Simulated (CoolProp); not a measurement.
A single-stage vapour-compression cycle with CF3OCH3 (HFE-143m): evaporating at 248.15 K (dew point), condensing at 302.15 K (bubble point), superheat 10 K, subcooling 5 K, compressor efficiency 0.7, no pressure losses. Each further row changes one setting.

Computed with CoolProp (reference Helmholtz-energy equation of state, Akasaka 2012).

```tsv
case	cooling COP	pressure ratio	discharge temperature (K)	refrigerating effect (kJ/kg)	volumetric capacity (kJ/m³)
as stated	2.60	6.77	332.6	155	719
evaporating temperature 253.15 K	3.00	5.45	329.8	159	902
condensing temperature 297.15 K	2.96	5.86	326.7	163	752
subcooling 10 K	2.72	6.77	332.6	163	752
superheat 20 K	2.63	6.77	343.4	164	727
compressor efficiency 0.6	2.23	6.77	341.8	155	719
```
